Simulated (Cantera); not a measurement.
An adiabatic, constant-pressure homogeneous reactor starts with C2H4 : O2 : N2 = 1 : 3.45 : 13 (molar parts), at 1823 K and 3.06 atm. Integrator tolerance rtol = 1e-08.

Computed with Cantera and GRI-Mech 3.0 (53 species, 325 reactions). GRI-Mech 3.0 was tuned for natural gas; its chemistry of ethylene as a main component is partial and can be far from experiment.

Problem. What does this change do: initial temperature 1823 to 1725 K?

Solution. 
```
quantity                                                            before                                    after
---------------------------------  ---------------------------------------  ---------------------------------------
time of steepest temperature rise                                  4.31 µs                                  5.74 µs
temperature at 6.00 s                                               2968 K                                   2932 K
equilibrium temperature                                             2968 K                                   2932 K
x(C2H4) at 6.00 s                    <1e-12 (gas-phase equilibrium <1e-12)    <1e-12 (gas-phase equilibrium <1e-12)
x(O2) at 6.00 s                      0.0369 (gas-phase equilibrium 0.0369)    0.0362 (gas-phase equilibrium 0.0362)
x(C2H6) at 6.00 s                    <1e-12 (gas-phase equilibrium <1e-12)    <1e-12 (gas-phase equilibrium <1e-12)
x(O) at 6.00 s                       0.0111 (gas-phase equilibrium 0.0111)  0.00969 (gas-phase equilibrium 0.00969)
x(C2H) at 6.00 s                     <1e-12 (gas-phase equilibrium <1e-12)    <1e-12 (gas-phase equilibrium <1e-12)
x(HCN) at 6.00 s                   3.27e-9 (gas-phase equilibrium 3.27e-9)  2.61e-9 (gas-phase equilibrium 2.61e-9)
x(N2O) at 6.00 s                   1.71e-6 (gas-phase equilibrium 1.71e-6)  1.62e-6 (gas-phase equilibrium 1.62e-6)
```
